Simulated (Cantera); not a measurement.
What does this Cantera script print?

```python
import numpy as np
import cantera as ct

gas = ct.Solution("gri30.yaml")
gas.TPX = 725, 100000, {'C2H4': 1, 'O2': 4.17, 'N2': 41.7}
inlet = ct.Reservoir(gas, clone=True)
gas.equilibrate("HP")  # start burning
reactor = ct.IdealGasConstPressureReactor(gas, energy="on", clone=False)
exhaust = ct.Reservoir(gas, clone=True)
tau = [0.38, 0.13, 0.047, 0.017, 0.0058, 0.0021, 0.00072, 0.00026, 9e-05, 3.2e-05, 1.1e-05][0]
for a, b in ((inlet, reactor), (reactor, exhaust)):
    ct.MassFlowController(a, b, mdot=lambda t: reactor.mass / tau)
net = ct.ReactorNet([reactor])
show = ['C2H4', 'O2', 'H2O2', 'C2H', 'HCO', 'H2O', 'CO2']

rows = []
print(f"{'tau/s':>10s}{'T/K':>9s}" + "".join(f"{s:>11s}" for s in show))
for tau in [0.38, 0.13, 0.047, 0.017, 0.0058, 0.0021, 0.00072, 0.00026, 9e-05, 3.2e-05, 1.1e-05]:
    net.initial_time = 0.0
    net.advance(30 * tau)
    before = gas.X
    net.advance(40 * tau)
    drift = np.max(np.abs(gas.X - before) / (gas.X + 1e-9))
    rows.append([gas.T, *gas[show].X, drift])
    print(f"{tau:10.3e}{gas.T:9.1f}" + "".join(f"{x:11.3e}" for x in gas[show].X))
```

Output:

```
     tau/s      T/K       C2H4         O2       H2O2        C2H        HCO        H2O        CO2
 3.800e-01   1534.5  3.696e-06  2.502e-02  5.270e-08  4.149e-10  4.835e-09  4.243e-02  4.239e-02
 1.300e-01   1530.8  6.612e-06  2.513e-02  8.681e-08  7.406e-10  1.553e-08  4.229e-02  4.211e-02
 4.700e-02   1524.3  1.130e-05  2.535e-02  1.359e-07  1.238e-09  4.719e-08  4.207e-02  4.160e-02
 1.700e-02   1512.7  1.937e-05  2.577e-02  2.088e-07  2.012e-09  1.424e-07  4.169e-02  4.067e-02
 5.800e-03   1490.9  3.570e-05  2.666e-02  3.249e-07  3.295e-09  4.468e-07  4.106e-02  3.886e-02
 2.100e-03   1455.9  7.082e-05  2.832e-02  4.951e-07  5.216e-09  1.272e-06  4.016e-02  3.575e-02
 7.200e-04   1392.0  1.970e-04  3.215e-02  8.098e-07  8.718e-09  3.769e-06  3.877e-02  2.922e-02
 2.600e-04    725.0  2.134e-02  8.897e-02  3.435e-17 -8.459e-37  8.298e-25  4.616e-15  2.197e-15
 9.000e-05    725.0  2.134e-02  8.897e-02  6.639e-19 -3.480e-42  1.769e-26  8.922e-17  4.246e-17
 3.200e-05    725.0  2.134e-02  8.897e-02  4.091e-21  3.351e-45  1.265e-27  5.498e-19  2.617e-19
 1.100e-05    725.0  2.134e-02  8.897e-02  2.584e-22  2.346e-46  7.952e-28  3.473e-20  1.653e-20
```

Computed with Cantera and GRI-Mech 3.0 (53 species, 325 reactions). GRI-Mech 3.0 was tuned for natural gas; its chemistry of ethylene as a main component is partial and can be far from experiment.
